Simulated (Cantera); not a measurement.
Standard-state values (1 bar) from the NASA 1993 polynomials, evaluated with Cantera. Values are per mole of reaction as written; species without (g) are pure solids or liquids, kept so even where they would boil at 1 bar. NbO: taken at fixed stoichiometry.

### Question
Between 300 and 1425 K, where is each reaction favourable under standard conditions?
- 2 OH(g) + 2 NbO = 2 NbO2(g) + H2(g)

### Answer
- 2 OH(g) + 2 NbO = 2 NbO2(g) + H2(g): ΔG° is 296 kJ at 300 K and 76 kJ at 1425 K; it stays positive (K < 1). ΔH° is 334 kJ and ΔS° 182 J/K at 1425 K.
